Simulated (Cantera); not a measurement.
Mixture: 6.49 % CH₄, 17.5 % O₂, 66.2 % N₂, 9.74 % CO₂, equivalence ratio 0.74, at 21.7 atm, adiabatic and at constant pressure. Ignition delay is the time to a rise of 400 K.

Computed with Cantera and GRI-Mech 3.0 (53 species, 325 reactions). The pressure lies above the range GRI-Mech 3.0 was tuned for (to about 10 atm).

Problem. At T0 = 1200 K, what is the delay, and which 6 reactions control it most (d ln τ / d ln k, from doubling and halving each rate constant)?

Solution. The delay is 1.99 ms.
| reaction | d ln τ / d ln k | faster rate |
|---|---|---|
| CH3 + HO2 <=> CH3O + OH | -0.60 | shortens it |
| 2 CH3 (+M) <=> C2H6 (+M) | 0.57 | lengthens it |
| CH2O + O2 <=> HCO + HO2 | -0.33 | shortens it |
| CH3 + O2 <=> CH3O + O | -0.30 | shortens it |
| CH3 + O2 <=> CH2O + OH | -0.25 | shortens it |
| 2 HO2 <=> H2O2 + O2 | 0.22 | lengthens it |
